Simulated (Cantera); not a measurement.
Mixture: C2H4 : O2 : N2 = 1 : 1.43 : 8 (molar parts), at 4.93 atm, adiabatic and at constant pressure. Ignition delay is the time to a rise of 400 K.

Cantera simulation using GRI-Mech 3.0 (53 species, 325 reactions); the numbers are that mechanism's predictions, not measurements. GRI-Mech 3.0 was tuned for natural gas; its chemistry of ethylene as a main component is partial and can be far from experiment.

Question: What does this change do: pressure from 4.93 atm to 9.87 atm?

Answer: 
| quantity | before | after |
|---|---|---|
| delay at 1025 K | 97.8 ms | 64.9 ms |
| delay at 1075 K | 28.9 ms | 22.3 ms |
| delay at 1125 K | 7.69 ms | 7.04 ms |
| delay at 1175 K | 1.88 ms | 2.05 ms |
| delay at 1225 K | 0.490 ms | 0.573 ms |
| delay at 1275 K | 0.150 ms | 0.173 ms |
| delay at 1325 K | 54.2 µs | 59.9 µs |
| apparent activation energy between 1225 and 1325 K | 300 kJ/mol | 300 kJ/mol |

Question: What does this change do: pressure from 4.93 atm to 29.6 atm?

Answer: 
```tsv
quantity	before	after
delay at 1025 K	97.8 ms	23.3 ms
delay at 1075 K	28.9 ms	10.9 ms
delay at 1125 K	7.69 ms	4.49 ms
delay at 1175 K	1.88 ms	1.69 ms
delay at 1225 K	0.490 ms	0.601 ms
delay at 1275 K	0.150 ms	0.208 ms
delay at 1325 K	54.2 µs	74.3 µs
apparent activation energy between 1225 and 1325 K	300 kJ/mol	280 kJ/mol
```
The pressure lies above the range GRI-Mech 3.0 was tuned for (to about 10 atm).

Question: What does this change do: C2H4 1 to 0.6 parts?

Answer: 
| quantity | before | after |
|---|---|---|
| delay at 1025 K | 97.8 ms | 0.105 s |
| delay at 1075 K | 28.9 ms | 30.0 ms |
| delay at 1125 K | 7.69 ms | 7.53 ms |
| delay at 1175 K | 1.88 ms | 1.78 ms |
| delay at 1225 K | 0.490 ms | 0.480 ms |
| delay at 1275 K | 0.150 ms | 0.147 ms |
| delay at 1325 K | 54.2 µs | 53.3 µs |
| apparent activation energy between 1225 and 1325 K | 300 kJ/mol | 300 kJ/mol |
